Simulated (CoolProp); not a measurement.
A simple Rankine cycle with CF3OCH3 (HFE-143m): condensing at 323.15 K, boiler at 2.49 MPa, turbine inlet 360.7 K, turbine efficiency 0.7, pump efficiency 0.6, no recuperator. Each further row changes one setting.

Model: reference Helmholtz-energy equation of state, Akasaka 2012, in CoolProp.

| case | thermal efficiency (%) | net work (kJ/kg) | heat in (kJ/kg) | turbine exit temperature (K) | volume ratio over the turbine |
|---|---|---|---|---|---|
| as stated | 5.1 | 8.36 | 165 | 325.9 | 2.63 |
| turbine inlet 380.7 K | 5.4 | (withheld) | 198 | 350.9 | 2.43 |
| condensing temperature 315.15 K | 6.2 | (withheld) | (withheld) | 318.9 | 3.28 |
| boiler pressure 1.74 MPa | 3.2 | 5.99 | 186 | 345.2 | (withheld) |
| turbine efficiency 0.6 | 4.1 | 6.84 | 165 | 327.0 | (withheld) |

Task: Complete the blanks.

Result: 
- turbine inlet 380.7 K, net work (kJ/kg): 10.6
- condensing temperature 315.15 K, net work (kJ/kg): 11.0
- condensing temperature 315.15 K, heat in (kJ/kg): 177
- boiler pressure 1.74 MPa, volume ratio over the turbine: 1.62
- turbine efficiency 0.6, volume ratio over the turbine: 2.65
